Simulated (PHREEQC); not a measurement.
PHREEQC input (Pitzer model, pitzer.dat):

```
SOLUTION 1
  temp 25
  units mol/kgw
  pH 7 charge
  Cl 2.1
  K 2.1
  C(4) 0.88
  Na 0.88
END
```

Output (species under 1e-12 mol/kgw left out):

```
Initial solution 1.

-----------------------------Solution composition------------------------------

	Elements           Molality       Moles

	C(4)              8.800e-01   8.800e-01
	Cl                2.100e+00   2.100e+00
	K                 2.100e+00   2.100e+00
	Na                8.800e-01   8.800e-01

----------------------------Description of solution----------------------------

                                       pH  =   7.629      Charge balance
                                       pe  =   4.000
    Specific Conductance (µS/cm,  25°C)  = 182891
                        Density (g/cm³)  =   1.12422
                               Volume (L)  =   1.09427
                        Activity of water  =   0.906
                 Ionic strength (mol/kgw)  =   2.996e+00
                       Mass of water (kg)  =   1.000e+00
                 Total alkalinity (eq/kg)  =   8.800e-01
                       Total CO2 (mol/kg)  =   8.800e-01
                       Temperature (°C)  =  25.00
                  Electrical balance (eq)  =   4.028e-13
 Percent error, 100*(Cat-|An|)/(Cat+|An|)  =   0.00
                               Iterations  =  14
                         Gamma iterations  =   5
                      Osmotic coefficient  =   0.92453
                         Density of water  =   0.99704
                                  Total H  = 1.118605e+02
                                  Total O  = 5.813023e+01

----------------------------Distribution of species----------------------------

                                                    MacInnes  MacInnes
                                MacInnes       Log       Log       Log    mole V
   Species          Molality    Activity  Molality  Activity     Gamma  cm³/mol

   OH-             5.802e-07   3.898e-07    -6.236    -6.409    -0.173      0.76
   H+              2.328e-08   2.351e-08    -7.633    -7.629     0.004      0.00
   H2O             5.551e+01   9.055e-01     1.744    -0.043     0.000     18.07
C(4)          8.800e-01
   HCO3-           8.480e-01   3.949e-01    -0.072    -0.403    -0.332     31.30
   CO2             1.599e-02   2.251e-02    -1.796    -1.648     0.149     34.43
   CO3-2           1.598e-02   7.691e-04    -1.796    -3.114    -1.318      4.35
Cl            2.100e+00
   Cl-             2.100e+00   1.197e+00     0.322     0.078    -0.244     19.55
K             2.100e+00
   K+              2.100e+00   1.223e+00     0.322     0.087    -0.235     10.79
Na            8.800e-01
   Na+             8.800e-01   5.493e-01    -0.056    -0.260    -0.205      0.48

------------------------------Saturation indices-------------------------------

  Phase               SI** log IAP   log K(298 K,   1 atm)

  CO2(g)           -0.18     -1.65   -1.47  CO2
  H2O(g)           -1.55     -0.04    1.50  H2O
  Halite           -1.76     -0.18    1.58  NaCl
  Kalicinite       -0.72    -10.66   -9.94  KHCO3
  Nahcolite        -0.26    -11.00  -10.74  NaHCO3
  Natron           -3.24     -4.07   -0.82  Na2CO3:10H2O
  Sylvite          -0.74      0.17    0.90  KCl
  Trona            -3.34    -14.72  -11.38  Na3H(CO3)2:2H2O

**For a gas, SI = log10(fugacity). Fugacity = pressure * phi / 1 atm.
  For ideal gases, phi = 1.
```

This is a speciation only: nothing precipitates in the calculation. Complexes and solids missing from the database can't appear. In brines, pH and single-ion activities rest on the MacInnes convention. Rows of some solids may be left out of the saturation table. The pe isn't typed and stays at its default of 4, so the indices of metals, sulfur and redox gases mean little.
